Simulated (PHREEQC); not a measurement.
Predominance of Zn at 25 °C: total Zn 2e-05 mol/kgw, in an inert sodium salt; pH is set by adding NaOH or an inert acid, and the ionic strength runs from 0.10 to 0.52 mol/kgw over the map. No CO2 enters from the air. The second axis is log10 of total P in mol/kgw; Zn is present as Zn, under 0.21 atm of O2. Only these solids could form: Zincite(c), Zn3(PO4)2:4w.  Each point names the form that holds most of the Zn.

Computed with PHREEQC (ion-association model, wateq4f.dat).

```
log total P | pH from 2 to 12 in steps of 0.62
  -1.2 | 11111111333322222
  -1.7 | 11111111333322222
  -2.2 | 11111111133222222
  -2.7 | 11111111113222222
  -3.2 | 11111111113222222
  -3.7 | 11111111111222222
  -4.2 | 11111111111222222
  -4.7 | 11111111111222222
  -5.2 | 11111111111222222
  -5.7 | 11111111111222222
  -6.2 | 11111111111222222
  -6.7 | 11111111111222222
  -7.2 | 11111111111222222
```

Key: 1 = Zn+2, 2 = Zincite(c) (solid), 3 = Zn3(PO4)2:4w (solid).

Phases and species missing from the database can't appear, and slow reactions may keep a real system off this map. H3PO4, which wateq4f.dat lacks, is added to it with the constant of phreeqc.dat. The database has no phosphate complexes of Zn.
